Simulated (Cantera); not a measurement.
A perfectly stirred reactor is fed with 1.07 % C₂H₆, 1.75 % O₂, 97.2 % N₂, equivalence ratio 2.1, at 1.00 atm; it is held at 1575 K, and followed from long to short residence time.

Model: GRI-Mech 3.0 (53 species, 325 reactions), integrated in Cantera. The temperature is held fixed by assumption; the heat of reaction is taken as removed at once.

One state of this run: x C₂H₆ = 9.16e-6; x O₂ = 0.000208; x NO₂ = 1.04e-11; x H₂O = 0.0149; x N₂O = 5.82e-10; x H = 2.07e-5; x CH₂ = 9.11e-8. x: mole fraction; the columns are a selection and need not sum to one.

Task: Which value of τ (s) does it belong to?
A) 0.013
B) 0.0050
C) 0.54
D) 1.4

Result: C, 0.54
